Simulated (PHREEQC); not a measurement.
Model water analysis in mmol/kgw, 90 °C, pH 6.47, pe -0.4:

```json
[
 {"constituent": "Na", "mmol/kgw": "316"},
 {"constituent": "K", "mmol/kgw": "82.3"},
 {"constituent": "Ca", "mmol/kgw": "17.6"},
 {"constituent": "Mg", "mmol/kgw": "28.1"},
 {"constituent": "Cl", "mmol/kgw": "334"},
 {"constituent": "S(6)", "mmol/kgw": "75.6"},
 {"constituent": "Alkalinity (meq/kgw)", "mmol/kgw": "0.297"},
 {"constituent": "Mn(2)", "mmol/kgw": "1.43"},
 {"constituent": "Zn", "mmol/kgw": "0.113"},
 {"constituent": "Li", "mmol/kgw": "0.356"},
 {"constituent": "Ba", "mmol/kgw": "0.02"}
]
```

Valence states are taken as typed.

Equilibrium calculation in PHREEQC: ion-association model, wateq4f.dat.

No solid was allowed to form.

Task: Predict the ionic strength, activity of water.

Result: ionic strength 0.489 mol/kgw; activity of water 0.986.

Task: In which forms is C present?

Result: HCO3- 58 %, CO2 28 %, MgHCO3+ 4.2 %, NaHCO3 3.9 %, CaHCO3+ 3.2 %, MnHCO3+ 0.9 % of the C.

Saturation is exceeded, for instance for Barite; the values hold only as long as no solid forms. At this temperature some constants are extrapolated from 25 °C, and those without enthalpy data are left unchanged.
